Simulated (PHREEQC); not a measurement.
Consider water at 20 °C with 2.6 mmol/kgw TMAH, 1.1 mmol/kgw K2SiO3 and 34 mmol/kgw K2CO3. Closed to the air; pH follows from the charge balance.

Computed with PHREEQC (ion-association model, phreeqc.dat).

Q: Give the saturation index SI = log(IAP/K) of Chalcedony (SiO2), Quartz (SiO2), SiO2(a) (SiO2), before anything precipitates. Which could form?

A: Chalcedony -1.27; Quartz -0.83; SiO2(a) -2.13. All of them are undersaturated. (pH 11.69.)

(CH3)4N+ isn't in the database: it is added as a free cation with an ion size of 4 Å.
